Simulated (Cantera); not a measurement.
A perfectly stirred reactor is fed with C₂H₄ : O₂ : N₂ = 0.0023 : 0.0027 : 1 (molar parts), at 9.87 atm; it is held at 1300 K, and followed from long to short residence time.

Computed with Cantera and GRI-Mech 3.0 (53 species, 325 reactions). GRI-Mech 3.0 was tuned for natural gas; its chemistry of ethylene as a main component is partial and can be far from experiment.

Question: What does this change do: temperature 1300 to 1575 K?

Answer: 
```json
[
 {"quantity": "x(C₂H₄) at τ = 0.700 s", "before": "0.000147", "after": "1.36e-5"},
 {"quantity": "x(O₂) at τ = 0.700 s", "before": "0.000125", "after": "4.93e-5"},
 {"quantity": "x(N₂O) at τ = 0.700 s", "before": "5.69e-9", "after": "5.74e-10"},
 {"quantity": "x(HCO) at τ = 0.700 s", "before": "9.52e-11", "after": "3.91e-11"},
 {"quantity": "x(CO₂) at τ = 0.700 s", "before": "0.000602", "after": "0.000685"},
 {"quantity": "x(C₂H₄) at τ = 8.80 ms", "before": "0.000618", "after": "0.000119"},
 {"quantity": "x(O₂) at τ = 8.80 ms", "before": "0.000725", "after": "0.000317"},
 {"quantity": "x(N₂O) at τ = 8.80 ms", "before": "2.16e-8", "after": "1.33e-8"},
 {"quantity": "x(HCO) at τ = 8.80 ms", "before": "5.50e-9", "after": "1.40e-9"},
 {"quantity": "x(CO₂) at τ = 8.80 ms", "before": "0.000249", "after": "0.000428"}
]
```
